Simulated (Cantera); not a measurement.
An adiabatic, constant-volume homogeneous reactor starts with C2H4 : O2 : N2 = 1 : 4.48 : 16.8 (molar parts), equivalence ratio 0.67, at 1348 K and 1000000 Pa. Integrator tolerance rtol = 1e-08.

Cantera simulation using GRI-Mech 3.0 (53 species, 325 reactions); the numbers are that mechanism's predictions, not measurements. GRI-Mech 3.0 was tuned for natural gas; its chemistry of ethylene as a main component is partial and can be far from experiment.

Question: What does this change do: pressure from 1000000 Pa to 1500000 Pa?

Answer: 
| quantity | before | after |
|---|---|---|
| time of steepest temperature rise | 38.4 µs | 46.9 µs |
| temperature at 0.800 s | 2913 K | 2935 K |
| equilibrium temperature | 2913 K | 2935 K |
| x(C2H4) at 0.800 s | <1e-12 (gas-phase equilibrium <1e-12) | <1e-12 (gas-phase equilibrium <1e-12) |
| x(O2) at 0.800 s | 0.0583 (gas-phase equilibrium 0.0583) | 0.0576 (gas-phase equilibrium 0.0576) |
| x(CH2) at 0.800 s | <1e-12 (gas-phase equilibrium <1e-12) | <1e-12 (gas-phase equilibrium <1e-12) |
| x(CO2) at 0.800 s | 0.0729 (gas-phase equilibrium 0.0729) | 0.0744 (gas-phase equilibrium 0.0744) |
| x(HCO) at 0.800 s | 3.55e-8 (gas-phase equilibrium 3.55e-8) | 3.93e-8 (gas-phase equilibrium 3.93e-8) |
The pressure lies above the range GRI-Mech 3.0 was tuned for (to about 10 atm).

Question: What does this change do: pressure from 1000000 Pa to 100000 Pa?

Answer: 
| quantity | before | after |
|---|---|---|
| time of steepest temperature rise | 38.4 µs | 78.7 µs |
| temperature at 0.800 s | 2913 K | 2771 K |
| equilibrium temperature | 2913 K | 2771 K |
| x(C2H4) at 0.800 s | <1e-12 (gas-phase equilibrium <1e-12) | <1e-12 (gas-phase equilibrium <1e-12) |
| x(O2) at 0.800 s | 0.0583 (gas-phase equilibrium 0.0583) | 0.0620 (gas-phase equilibrium 0.0620) |
| x(CH2) at 0.800 s | <1e-12 (gas-phase equilibrium <1e-12) | <1e-12 (gas-phase equilibrium <1e-12) |
| x(CO2) at 0.800 s | 0.0729 (gas-phase equilibrium 0.0729) | 0.0638 (gas-phase equilibrium 0.0638) |
| x(HCO) at 0.800 s | 3.55e-8 (gas-phase equilibrium 3.55e-8) | 1.60e-8 (gas-phase equilibrium 1.60e-8) |
